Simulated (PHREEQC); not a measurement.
PHREEQC input (Pitzer model, pitzer.dat):

```
SOLUTION 1
  temp 25
  units mol/kgw
  pH 7 charge
  Cl 0.08882
  Mg 0.044
  S(6) 1
  Na 2.00082
END
```

Output (species under 1e-08 mol/kgw left out):

```
Initial solution 1.

-----------------------------Solution composition------------------------------

	Elements           Molality       Moles

	Cl                8.882e-02   8.882e-02
	Mg                4.400e-02   4.400e-02
	Na                2.001e+00   2.001e+00
	S(6)              1.000e+00   1.000e+00

----------------------------Description of solution----------------------------

                                       pH  =   7.213      Charge balance
                                       pe  =   4.000
    Specific Conductance (µS/cm,  25°C)  = 82073
                        Density (g/cm³)  =   1.11513
                               Volume (L)  =   1.02794
                        Activity of water  =   0.963
                 Ionic strength (mol/kgw)  =   3.133e+00
                       Mass of water (kg)  =   1.000e+00
                 Total alkalinity (eq/kg)  =   5.705e-15
                       Temperature (°C)  =  25.00
                  Electrical balance (eq)  =  -9.907e-10
 Percent error, 100*(Cat-|An|)/(Cat+|An|)  =  -0.00
                               Iterations  =  11
                         Gamma iterations  =   4
                      Osmotic coefficient  =   0.65883
                         Density of water  =   0.99704
                                  Total H  = 1.110124e+02
                                  Total O  = 5.950622e+01

----------------------------Distribution of species----------------------------

                                                    MacInnes  MacInnes
                                MacInnes       Log       Log       Log    mole V
   Species          Molality    Activity  Molality  Activity     Gamma  cm³/mol

   OH-             3.147e-07   1.591e-07    -6.502    -6.798    -0.296      0.95
   H+              1.353e-07   6.130e-08    -6.869    -7.213    -0.344      0.00
   H2O             5.551e+01   9.635e-01     1.744    -0.016     0.000     18.07
Cl            8.882e-02
   Cl-             8.882e-02   5.066e-02    -1.051    -1.295    -0.244     19.58
Mg            4.400e-02
   Mg+2            4.400e-02   3.508e-03    -1.357    -2.455    -1.098    -19.06
   MgOH+           2.530e-07   8.560e-08    -6.597    -7.068    -0.471     (0)
Na            2.001e+00
   Na+             2.001e+00   9.391e-01     0.301    -0.027    -0.328      0.52
S(6)          1.000e+00
   SO4-2           1.000e+00   3.713e-02    -0.000    -1.430    -1.430     23.03
   HSO4-           4.324e-07   2.168e-07    -6.364    -6.664    -0.300     41.65

------------------------------Saturation indices-------------------------------

  Phase               SI** log IAP   log K(298 K,   1 atm)

  Bischofite       -9.74     -5.14    4.59  MgCl2:6H2O
  Brucite          -5.17    -16.05  -10.88  Mg(OH)2
  Epsomite         -2.15     -4.00   -1.85  MgSO4:7H2O
  H2O(g)           -1.52     -0.02    1.50  H2O
  Halite           -2.90     -1.32    1.58  NaCl
  Hexahydrite      -2.41     -3.98   -1.57  MgSO4:6H2O
  Kieserite        -3.63     -3.90   -0.27  MgSO4:H2O
  Leonhardite      -3.06     -3.95   -0.89  MgSO4:4H2O
  MgCl2_2H2O      -19.63     -5.08   14.56  MgCl2:2H2O
  MgCl2_4H2O      -12.09     -5.11    6.98  MgCl2:4H2O
  Mirabilite       -0.41     -1.65   -1.24  Na2SO4:10H2O
  Pentahydrite     -2.68     -3.97   -1.28  MgSO4:5H2O
  Thenardite       -1.18     -1.48   -0.30  Na2SO4

**For a gas, SI = log10(fugacity). Fugacity = pressure * phi / 1 atm.
  For ideal gases, phi = 1.
```

Precipitation was switched off in this run. Complexes and solids missing from the database can't appear. Rows of some solids may be left out of the saturation table. The pe isn't typed and stays at its default of 4, so the indices of metals, sulfur and redox gases mean little.
